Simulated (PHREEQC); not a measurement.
A solution holds 0.28 mol Na2SO4 per kg of water, at 40 °C. Closed to the air; pH follows from the charge balance.

Equilibrium calculation in PHREEQC: Pitzer model, pitzer.dat.

Task: Give the saturation index SI = log(IAP/K) of Thenardite (Na2SO4), Mirabilite (Na2SO4:10H2O), before anything precipitates. Which could form?

Result: Thenardite -2.14; Mirabilite -1.89. All of them are undersaturated.

At this temperature some constants are extrapolated from 25 °C, and those without enthalpy data are left unchanged.

A positive SI says that a solid can form, not how fast.
